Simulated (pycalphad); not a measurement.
Source of the numbers: pycalphad with the COST 507 light-alloy database (1999); pressure 1 atm. No gas phase is included, though pure Mn would boil below 2350 K. These are 1990s assessments: newer ones move some temperatures and phases. Diffusion is slow at the low end, where real alloys seldom reach equilibrium.

## Mn-25.8Si (at.%): equilibrium cooling sequence

| T (K) | phases above | phases below |
|---|---|---|
| 1402.4 | liquid | liquid + MN5SI3 |
| 1348.0 | liquid + MN5SI3 | MN3SI + MN5SI3 |

Changes were sought between steps of 100 K, so a narrower field can be missed.

Database names, with the compositions (at.%) that they take in these runs: MN5SI3: Mn 62 Si 38; MN3SI: Mn 75 Si 25.
